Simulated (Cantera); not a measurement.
Dilute partial oxidation

An isothermal, constant-pressure homogeneous reactor starts with 1.06 % C2H6, 2.60 % O2, 96.3 % N2, at 1200 K and 5.60 bar.

Cantera simulation using GRI-Mech 3.0 (53 species, 325 reactions); the numbers are that mechanism's predictions, not measurements. The temperature is held fixed by assumption; the heat of reaction is taken as removed at once.

```tsv
t (s)	x C2H6	x O2	x CO	x NO	x CH2CO	x H2O2	x CH3
1.00e-6	0.0106	0.0260	<1e-12	<1e-12	<1e-12	<1e-12	3.11e-8
4.33e-6	0.0106	0.0260	<1e-12	<1e-12	<1e-12	<1e-12	1.32e-7
1.87e-5	0.0106	0.0260	2.06e-12	<1e-12	<1e-12	1.05e-12	5.26e-7
8.11e-5	0.0106	0.0260	2.31e-10	<1e-12	2.40e-11	2.17e-9	1.54e-6
0.000351	0.0106	0.0260	4.86e-8	<1e-12	6.20e-9	7.43e-7	9.35e-7
0.00152	0.00942	0.0255	1.89e-5	<1e-12	7.57e-6	2.71e-5	7.38e-7
0.00658	3.67e-5	0.00401	0.0162	1.88e-9	0.000105	5.21e-7	8.42e-6
0.0285	6.23e-6	0.000864	0.0162	2.42e-9	6.08e-6	2.05e-8	1.99e-6
0.123	1.67e-6	0.000169	0.0155	2.11e-9	1.44e-6	1.02e-9	4.75e-7
0.534	3.95e-7	3.30e-5	0.0150	1.50e-9	3.55e-7	5.82e-11	1.06e-7
2.31	1.02e-7	6.14e-6	0.0146	9.10e-10	6.35e-8	3.12e-12	2.54e-8
10.0	4.61e-8	6.07e-7	0.0141	4.16e-10	9.90e-9	<1e-12	1.00e-8
```
x: mole fraction; the columns are a selection and need not sum to one.

Equilibrium at this temperature and pressure: C2H6 <1e-12, O2 <1e-12, CO 0.00969, NO 4.03e-12, CH2CO <1e-12, H2O2 <1e-12, CH3 <1e-12 (gas phase only).
